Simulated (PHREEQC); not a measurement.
Part of a PHREEQC output (ion-association model, phreeqc.dat) (species under 1e-09 mol/kgw left out):

```
Initial solution 1.

-----------------------------Solution composition------------------------------

	Elements           Molality       Moles

	C(4)              6.393e-03   6.393e-03  Equilibrium with CO2(g)
	N(-3)             4.500e-03   4.500e-03

----------------------------Description of solution----------------------------

                                       pH  =   6.613      Charge balance
                                       pe  =   4.000
    Specific Conductance (µS/cm,  50°C)  = 817
                        Density (g/cm³)  =   0.98820
                               Volume (L)  =   1.01238
                        Activity of water  =   1.000
                 Ionic strength (mol/kgw)  =   4.453e-03
                       Mass of water (kg)  =   1.000e+00
                 Total alkalinity (eq/kg)  =   4.500e-03
                       Total CO2 (mol/kg)  =   6.393e-03
                       Temperature (°C)  =  50.00
                  Electrical balance (eq)  =  -8.541e-16
 Percent error, 100*(Cat-|An|)/(Cat+|An|)  =  -0.00
                               Iterations  =   7
                                  Total H  = 1.110348e+02
                                  Total O  = 5.552345e+01

----------------------------Distribution of species----------------------------

                                               Log       Log       Log    mole V
   Species          Molality    Activity  Molality  Activity     Gamma  cm³/mol

   H+              2.609e-07   2.437e-07    -6.583    -6.613    -0.030      0.00
   OH-             2.424e-07   2.246e-07    -6.615    -6.649    -0.033     -3.75
   H2O             5.551e+01   9.998e-01     1.744    -0.000     0.000     18.23
C(4)          6.393e-03
   HCO3-           4.448e-03   4.134e-03    -2.352    -2.384    -0.032     25.75
   CO2             1.943e-03   1.945e-03    -2.711    -2.711     0.000     35.66
   CO3-2           1.523e-06   1.135e-06    -5.817    -5.945    -0.127     -5.13
   (CO2)2          1.419e-07   1.421e-07    -6.848    -6.848     0.000     71.32
N(-3)         4.500e-03
   NH4+            4.451e-03   4.118e-03    -2.352    -2.385    -0.034     18.32
   NH3             4.880e-05   4.885e-05    -4.312    -4.311     0.000     24.87

------------------------------Saturation indices-------------------------------

  Phase               SI** log IAP   log K(323 K,   1 atm)

  CO2(g)           -1.00     -2.71   -1.71  CO2	 Pressure   0.1 atm, phi 1.000
  H2(g)           -21.34    -24.48   -3.14  H2
  H2O(g)           -0.92     -0.00    0.92  H2O
  NH3(g)           -5.63     -4.31    1.32  NH3
  O2(g)           -32.95    -35.98   -3.03  O2

**For a gas, SI = log10(fugacity). Fugacity = pressure * phi / 1 atm.
  For ideal gases, phi = 1.
```

What share of the C does its main species hold, and what mean charge does dissolved C carry?

HCO3- holds 70 % of the C; over all its species the charge per C is -0.70.

Precipitation was switched off in this run. Away from 25 °C the constants follow the database's enthalpies or fits; those with neither stay at their 25 °C values. Rows of some solids may be left out of the saturation table. The pe isn't typed and stays at its default of 4, so the indices of metals, sulfur and redox gases mean little. Solids whose constants lack an enthalpy keep their 25 °C log K in the table.
